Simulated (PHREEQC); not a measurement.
A solution holds 0.096 mol FeSO4, 0.00034 mol H3AsO4, 0.018 mol NaHCO3 and 0.084 mol Na2SO4 per kg of water, at 25 °C. Closed to the air; pH follows from the charge balance.

Computed with PHREEQC (ion-association model, wateq4f.dat).

Question: Give the saturation index SI = log(IAP/K) of Mirabilite (Na2SO4:10H2O), Nahcolite (NaHCO3), Melanterite (FeSO4:7H2O), Siderite (FeCO3), before anything precipitates. Which could form?

Answer: Mirabilite -2.38; Nahcolite -2.65; Melanterite -1.37; Siderite +3.31. Supersaturated: Siderite. (pH 6.97.)
